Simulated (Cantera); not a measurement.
Cantera with NASA thermochemical tables; ideal gases at 1 bar, condensed phases pure. Values are per mole of reaction as written; species without (g) are pure solids or liquids, kept so even where they would boil at 1 bar.

6 NiS + C → 2 Ni3S2 + CS2(g)

| T (K) | ΔH° (kJ) | ΔS° (J/K) | ΔG° (kJ) | log10 K |
|---|---|---|---|---|
| 423 | [?] | [?] | [?] | [?] |
| 448 | 209.9 | 177.7 | 130.3 | -15.19 |
| 473 | [?] | [?] | [?] | [?] |
| 498 | 209.3 | 176.5 | 121.4 | -12.74 |
| 523 | 209.0 | 175.8 | 117.0 | -11.69 |
| 548 | [?] | [?] | [?] | [?] |
| 573 | [?] | [?] | [?] | [?] |
| 598 | 208.0 | 174.0 | 103.9 | -9.08 |

Problem. Some entries are withheld; supply them.

Solution. 
- 423, ΔH° (kJ): 210.2
- 423, ΔS° (J/K): 178.4
- 423, ΔG° (kJ): 134.7
- 423, log10 K: -16.64
- 473, ΔH° (kJ): 209.6
- 473, ΔS° (J/K): 177.1
- 473, ΔG° (kJ): 125.8
- 473, log10 K: -13.90
- 548, ΔH° (kJ): 208.7
- 548, ΔS° (J/K): 175.2
- 548, ΔG° (kJ): 112.6
- 548, log10 K: -10.74
- 573, ΔH° (kJ): 208.3
- 573, ΔS° (J/K): 174.6
- 573, ΔG° (kJ): 108.3
- 573, log10 K: -9.87
